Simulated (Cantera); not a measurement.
# Reactions in the system H-Li-N

Standard-state values (1 bar) from the NASA 1993 polynomials, evaluated with Cantera. Values are per mole of reaction as written; species without (g) are pure solids or liquids, kept so even where they would boil at 1 bar.

NH₃(g) + 3 Li(g) → 3 H(g) + Li₃N

```tsv
T (K)	ΔH° (kJ)	ΔS° (J/K)	ΔG° (kJ)	log10 K
475	65.8	-180.6	151.6	-16.67
550	70.0	-172.4	164.8	-15.66
625	74.6	-164.7	177.5	-14.83
700	79.4	-157.3	189.6	-14.14
775	84.6	-150.3	201.1	-13.55
850	90.2	-143.4	212.1	-13.03
925	96.1	-136.8	222.6	-12.57
1000	102.3	-130.4	232.6	-12.15
1075	108.8	-124.1	242.2	-11.77
```

3 Li + N(g) → Li₃N

```json
[
 {"T (K)": "475", "ΔH° (kJ)": "-649.3", "ΔS° (J/K)": "-206.0", "ΔG° (kJ)": "-551.5", "log10 K": "60.64"},
 {"T (K)": "550", "ΔH° (kJ)": "-650.2", "ΔS° (J/K)": "-207.8", "ΔG° (kJ)": "-535.9", "log10 K": "50.90"},
 {"T (K)": "625", "ΔH° (kJ)": "-650.6", "ΔS° (J/K)": "-208.4", "ΔG° (kJ)": "-520.3", "log10 K": "43.49"},
 {"T (K)": "700", "ΔH° (kJ)": "-650.3", "ΔS° (J/K)": "-208.0", "ΔG° (kJ)": "-504.7", "log10 K": "37.66"},
 {"T (K)": "775", "ΔH° (kJ)": "-649.5", "ΔS° (J/K)": "-206.9", "ΔG° (kJ)": "-489.1", "log10 K": "32.97"},
 {"T (K)": "850", "ΔH° (kJ)": "-648.2", "ΔS° (J/K)": "-205.3", "ΔG° (kJ)": "-473.7", "log10 K": "29.11"},
 {"T (K)": "925", "ΔH° (kJ)": "-646.4", "ΔS° (J/K)": "-203.3", "ΔG° (kJ)": "-458.4", "log10 K": "25.88"},
 {"T (K)": "1000", "ΔH° (kJ)": "-644.1", "ΔS° (J/K)": "-200.9", "ΔG° (kJ)": "-443.2", "log10 K": "23.15"},
 {"T (K)": "1075", "ΔH° (kJ)": "-641.3", "ΔS° (J/K)": "-198.2", "ΔG° (kJ)": "-428.2", "log10 K": "20.81"}
]
```
